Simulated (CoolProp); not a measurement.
A single-stage vapour-compression cycle with the fluid: evaporating at 274.15 K (dew point), condensing at 338.15 K (bubble point), superheat 8 K, subcooling 2 K, compressor efficiency 0.65, no pressure losses. The same conditions are run with several fluids, on thermodynamics alone (safety and materials aside).

Values from CoolProp's reference Helmholtz-energy equation of state of each fluid (CF3OCH3 (HFE-143m): Akasaka 2012; propane: Lemmon 2009; R115: Lemmon 2016; n-butane: Bücker 2006; sulfur dioxide: Gao 2016; ammonia: Gao 2020).

Problem. Rank CF3OCH3 (HFE-143m), propane, R115, n-butane, sulfur dioxide, ammonia by cooling COP, highest first.

Solution. sulfur dioxide (2.17), ammonia (2.10), n-butane (2.05), CF3OCH3 (HFE-143m) (1.85), propane (1.81), R115 (1.34)

```tsv
fluid	pressure ratio	discharge temperature (K)	refrigerating effect (kJ/kg)	volumetric capacity (kJ/m³)
CF3OCH3 (HFE-143m)	6.02	362.5	111	1370
propane	4.79	367.7	212	2170
R115	5.04	348.6	42.3	1430
n-butane	6.72	357.6	243	671
sulfur dioxide	7.74	491.6	297	1360
ammonia	6.62	492.8	977	3370
```
